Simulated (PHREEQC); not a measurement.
Consider water at 75 °C with 0.0029 mol/kgw CuSO4, 0.024 mol/kgw HBF4 and 5e-05 mol/kgw KCl. Closed to the air; pH follows from the charge balance.

All values are PHREEQC results (ion-association model, wateq4f.dat), not measurements.

Each row changes one thing in this solution. Precipitation was switched off in this run.

```csv
case,pH,ionic strength (mol/kgw),Cu+2 (mol/kgw),HSO4- (mol/kgw),SO4-2 (mol/kgw),CuSO4 (mol/kgw),SI of Chalcanthite (CuSO4:5H2O),SI of Tenorite (CuO)
as made,1.81,0.0270,0.00275,0.00212,0.000648,0.000131,-3.83,-5.24
diluted 10-fold with water,2.79,0.00273,0.000275,8.85e-5,0.000193,8.87e-6,-5.00,-4.09
KCl replaced by BaCl2 at the same molality,1.81,0.0271,0.00275,0.00212,0.000647,0.000131,-3.83,-5.24
KCl replaced by CuCl2 at the same molality,1.81,0.0271,0.00280,0.00212,0.000648,0.000133,-3.83,-5.24
diluted 5-fold with water,2.53,0.00516,0.000548,0.000246,0.000309,2.40e-5,-4.57,-4.36
HBF4 left out,4.63,0.00918,0.00226,1.34e-5,0.00228,0.000604,-3.17,+0.42
HBF4 from 0.024 to 0.012 mol/kgw,2.16,0.0168,0.00263,0.00163,0.00103,0.000248,-3.56,-4.51
```

Species that the database lacks are ignored. Some of these states are supersaturated (in Barite, Tenorite (slow to form), for instance). At this temperature some constants are extrapolated from 25 °C, and those without enthalpy data are left unchanged. Real BF4- forms and hydrolyses slowly; the run takes it at equilibrium.
